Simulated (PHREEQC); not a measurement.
PHREEQC input (Pitzer model, pitzer.dat):

```
SOLUTION 1
  temp 77
  units mol/kgw
  pH 7 charge
END
SELECTED_OUTPUT 1
  -reset false
  -pH true
  -pe true
  -ionic_strength true
  -water true
  -totals Si
  -molalities H+ H4SiO4 OH- H3SiO4- H2SiO4-2
  -equilibrium_phases SiO2(a)
PRINT
  -reset false
USE solution 1
REACTION_TEMPERATURE 1
  5 11 17 23 29 35 41 47 53 59 65 71 77 83 89 95
EQUILIBRIUM_PHASES 1
  SiO2(a) 0 30
END
```

Selected output (columns that matter, 10 of 16 rows; T (°C) added in front):

```
T (°C)	pH	mu	Si	m_H+	m_H4SiO4	m_OH-	SiO2(a)
5	6.5103	3.0902e-07	0.0014067	3.0902e-07	0.0014064	6.039e-09	29.999
17	6.3405	4.5689e-07	0.001847	4.5689e-07	0.0018465	1.1753e-08	29.998
23	6.2641	5.4488e-07	0.0020942	5.4488e-07	0.0020937	1.5951e-08	29.998
35	6.1256	7.4959e-07	0.0026425	7.4959e-07	0.0026417	2.7953e-08	29.997
47	6.0039	9.9223e-07	0.003261	9.9223e-07	0.0032601	4.6127e-08	29.997
53	5.9485	1.1273e-06	0.0035958	1.1273e-06	0.0035947	5.8053e-08	29.996
65	5.8475	1.423e-06	0.0043142	1.4229e-06	0.0043128	8.8581e-08	29.996
77	5.7579	1.7493e-06	0.0050942	1.7493e-06	0.0050925	1.2913e-07	29.995
83	5.7169	1.9224e-06	0.0055058	1.9224e-06	0.0055041	1.5348e-07	29.994
95	5.6421	2.2846e-06	0.0063697	2.2846e-06	0.0063676	2.106e-07	29.994
```

Complexes and solids missing from the database can't appear. Constants without temperature data keep their 25 °C values here.
